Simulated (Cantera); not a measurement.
Input (Python, Cantera):

```python
import numpy as np
import cantera as ct

gas = ct.Solution("gri30.yaml")
gas.TPX = 425, 13332, {'C2H4': 1, 'O2': 2.5, 'N2': 9.4}
flame = ct.FreeFlame(gas, width=0.16)
flame.set_refine_criteria(ratio=3, slope=0.08, curve=0.16)
flame.transport_model = "mixture-averaged"
flame.solve(loglevel=0, auto=True)
z, T = flame.grid, flame.T
thick = (T[-1] - T[0]) / np.gradient(T, z).max()
show = ['C2H4', 'O2', 'C2H2', 'C2H', 'CO', 'CH2CO']
print(f"laminar burning velocity  {flame.velocity[0] * 100:.3f} cm/s")
print(f"burnt temperature         {T[-1]:.1f} K")
print(f"thermal thickness         {thick * 1e3:.4f} mm")
print(f"grid points               {len(z)}")
z0 = z[flame.heat_release_rate.argmax()]
print(f"{'z/mm':>9s}{'T/K':>9s}{'u/(m/s)':>9s}" + "".join(f"{s:>11s}" for s in show))
rows = []
for k in (-3, -2, -1.5, -1, -0.5, -0.25, 0, 0.25, 0.5, 1, 2, 4, 8):
    zz = z0 + k * thick
    rows.append([k * thick, np.interp(zz, z, T), np.interp(zz, z, flame.velocity),
                 *(np.interp(zz, z, flame.X[gas.species_index(s)]) for s in show)])
    print(f"{rows[-1][0] * 1e3:9.3f}{rows[-1][1]:9.1f}{rows[-1][2]:9.3f}" + "".join(f"{x:11.3e}" for x in rows[-1][3:]))
```

It prints:

```
laminar burning velocity  181.897 cm/s
burnt temperature         2357.8 K
thermal thickness         1.5900 mm
grid points               166
     z/mm      T/K  u/(m/s)       C2H4         O2       C2H2        C2H         CO      CH2CO
   -4.770    425.0    1.819  7.751e-02  1.938e-01  3.735e-10  9.144e-28  7.844e-08  4.603e-11
   -3.180    425.1    1.821  7.745e-02  1.936e-01  1.416e-08  4.191e-24  2.168e-06  2.420e-09
   -2.385    425.7    1.826  7.734e-02  1.933e-01  2.006e-07  1.798e-21  2.274e-05  4.724e-08
   -1.590    438.1    1.888  7.679e-02  1.917e-01  6.904e-06  4.631e-18  4.845e-04  2.698e-06
   -0.795    759.4    3.345  6.442e-02  1.666e-01  5.246e-04  1.118e-10  1.639e-02  4.393e-04
   -0.397   1218.6    5.498  3.965e-02  1.235e-01  2.363e-03  1.839e-07  4.874e-02  2.347e-03
    0.000   1639.8    7.562  1.275e-02  7.710e-02  4.470e-03  6.080e-06  8.510e-02  2.771e-03
    0.397   1889.1    8.802  1.728e-03  4.507e-02  2.365e-03  1.321e-05  1.041e-01  9.690e-04
    0.795   1978.0    9.229  1.066e-04  2.847e-02  3.885e-04  4.089e-06  1.038e-01  1.553e-04
    1.590   2009.4    9.340  1.412e-07  1.747e-02  2.096e-06  3.161e-08  9.073e-02  1.170e-06
    3.180   2026.8    9.376  3.110e-12  1.362e-02  2.371e-10  4.004e-12  7.910e-02  1.946e-10
    6.360   2041.7    9.424  2.136e-18  1.254e-02  9.411e-16  1.664e-17  7.536e-02  1.088e-15
   12.720   2062.6    9.505  6.603e-24  1.200e-02  1.462e-20  2.647e-22  7.485e-02  2.290e-19
```

Detailed kinetics in Cantera: GRI-Mech 3.0 (53 species, 325 reactions). GRI-Mech 3.0 was tuned for natural gas; its chemistry of ethylene as a main component is partial and can be far from experiment. Burning velocities carry a grid error of a few per cent, more on coarse grids.
